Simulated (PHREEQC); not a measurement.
Part of a PHREEQC output (ion-association model, wateq4f.dat) (species under 1e-09 mol/kgw left out):

```
Initial solution 1.

-----------------------------Solution composition------------------------------

	Elements           Molality       Moles

	As(5)             3.300e-04   3.300e-04
	Na                3.000e-01   3.000e-01
	Ni                4.800e-05   4.800e-05
	S(6)              4.800e-05   4.800e-05

----------------------------Description of solution----------------------------

                                       pH  =  13.478      Charge balance
                                       pe  =   4.000
                        Activity of water  =   0.990
                 Ionic strength (mol/kgw)  =   3.010e-01
                       Mass of water (kg)  =   1.000e+00
                 Total alkalinity (eq/kg)  =   2.997e-01
                       Temperature (°C)  =  20.00
                  Electrical balance (eq)  =  -1.831e-15
 Percent error, 100*(Cat-|An|)/(Cat+|An|)  =  -0.00
                               Iterations  =  13
                                  Total H  = 1.113114e+02
                                  Total O  = 5.580674e+01

----------------------------Distribution of species----------------------------

                                               Log       Log       Log    mole V
   Species          Molality    Activity  Molality  Activity     Gamma  cm³/mol

   OH-             2.989e-01   2.019e-01    -0.525    -0.695    -0.170     (0)
   H2O             5.551e+01   9.898e-01     1.744    -0.004     0.000     18.05
As(5)         3.300e-04
   AsO4-3          3.288e-04   2.067e-05    -3.483    -4.685    -1.202     (0)
   HAsO4-2         1.191e-06   3.483e-07    -5.924    -6.458    -0.534     (0)
Na            3.000e-01
   Na+             3.000e-01   2.179e-01    -0.523    -0.662    -0.139     (0)
   NaSO4-          1.297e-05   9.379e-06    -4.887    -5.028    -0.141     (0)
Ni            4.800e-05
   Ni(OH)3-        4.789e-05   3.522e-05    -4.320    -4.453    -0.134     (0)
   Ni(OH)2         1.105e-07   1.184e-07    -6.957    -6.927     0.030     (0)
S(6)          4.800e-05
   SO4-2           3.503e-05   8.870e-06    -4.456    -5.052    -0.597     (0)
   NaSO4-          1.297e-05   9.379e-06    -4.887    -5.028    -0.141     (0)

------------------------------Saturation indices-------------------------------

  Phase               SI** log IAP   log K(293 K,   1 atm)

  As2O5(cr)       -56.24    -47.92    8.32  As2O5
  Bunsenite        -0.67     12.08   12.75  NiO
  H2(g)           -34.96    -38.08   -3.13  H2
  H2O(g)           -1.65     -0.00    1.64  H2O
  Mirabilite       -5.07     -6.42   -1.35  Na2SO4:10H2O
  Morenosite      -17.56    -19.96   -2.40  NiSO4:7H2O
  Ni(OH)2           1.65     12.07   10.42  Ni(OH)2
  Ni3(AsO4)2:8H2O -28.51    -54.02  -25.51  Ni3(AsO4)2:8H2O
  Ni4(OH)6SO4     -15.71     16.29   32.00  Ni4(OH)6SO4
  O2(g)           -15.01    -17.86   -2.85  O2
  Retgersite      -17.90    -19.95   -2.05  NiSO4:6H2O
  Thenardite       -6.20     -6.38   -0.17  Na2SO4

**For a gas, SI = log10(fugacity). Fugacity = pressure * phi / 1 atm.
  For ideal gases, phi = 1.
```

What share of the S does its main species hold, and what mean charge does dissolved S carry?

SO4-2 holds 73 % of the S; over all its species the charge per S is -1.73.

Precipitation was switched off in this run. The solution is supersaturated, for example in Ni(OH)2, so a real one may precipitate; this is no full list. The database has no arsenate complexes of Ni. Rows of some solids may be left out of the saturation table. The pe isn't typed and stays at its default of 4, so the indices of metals, sulfur and redox gases mean little.
